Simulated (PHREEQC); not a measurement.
Part of a PHREEQC output (ion-association model, phreeqc.dat) (species under 1e-09 mol/kgw left out):

```
Initial solution 1.

-----------------------------Solution composition------------------------------

	Elements           Molality       Moles

	F                 1.262e-01   1.262e-01
	N(5)              2.800e-02   2.800e-02
	Si                6.700e-03   6.700e-03

----------------------------Description of solution----------------------------

                                       pH  =   1.425      Charge balance
                                       pe  =   4.000
    Specific Conductance (µS/cm,  20°C)  = 13536
                        Density (g/cm³)  =   1.00052
                               Volume (L)  =   1.00393
                        Activity of water  =   0.997
                 Ionic strength (mol/kgw)  =   5.071e-02
                       Mass of water (kg)  =   1.000e+00
                 Total alkalinity (eq/kg)  =  -1.542e-01
                       Temperature (°C)  =  20.00
                  Electrical balance (eq)  =  -4.136e-12
 Percent error, 100*(Cat-|An|)/(Cat+|An|)  =  -0.00
                               Iterations  =  15
                                  Total H  = 1.111398e+02
                                  Total O  = 5.559022e+01

----------------------------Distribution of species----------------------------

                                               Log       Log       Log    mole V
   Species          Molality    Activity  Molality  Activity     Gamma  cm³/mol

   H+              4.401e-02   3.759e-02    -1.356    -1.425    -0.068      0.00
   H2O             5.551e+01   9.972e-01     1.744    -0.001     0.000     18.05
F             1.262e-01
   HF              8.278e-02   8.375e-02    -1.082    -1.077     0.005     12.26
   SiF6-2          6.700e-03   3.114e-03    -2.174    -2.507    -0.333     42.92
   F-              2.000e-03   1.624e-03    -2.699    -2.789    -0.091     -1.21
   HF2-            6.090e-04   5.004e-04    -3.215    -3.301    -0.085     21.98
N(5)          2.800e-02
   NO3-            2.800e-02   2.259e-02    -1.553    -1.646    -0.093     29.16
Si            6.700e-03
   SiF6-2          6.700e-03   3.114e-03    -2.174    -2.507    -0.333     42.92

------------------------------Saturation indices-------------------------------

  Phase               SI** log IAP   log K(293 K,   1 atm)

  Chalcedony       -6.85    -10.46   -3.61  SiO2
  H2(g)           -10.89    -13.98   -3.09  H2
  H2O(g)           -1.63     -0.00    1.63  H2O
  O2(g)           -63.21    -66.07   -2.85  O2
  Quartz           -6.40    -10.46   -4.06  SiO2
  SiO2(a)          -7.70    -10.46   -2.75  SiO2

**For a gas, SI = log10(fugacity). Fugacity = pressure * phi / 1 atm.
  For ideal gases, phi = 1.
```

Q: What share of the F does its main species hold, and what mean charge does dissolved F carry?

A: HF holds 66 % of the F; over all its species the charge per F is -0.13.

This is a speciation only: nothing precipitates in the calculation. SiF6-2 is the database's only silicon fluoride. Rows of some solids may be left out of the saturation table. The pe isn't typed and stays at its default of 4, so the indices of metals, sulfur and redox gases mean little. The printed conductance leaves out ions that have no diffusion coefficient in the database.
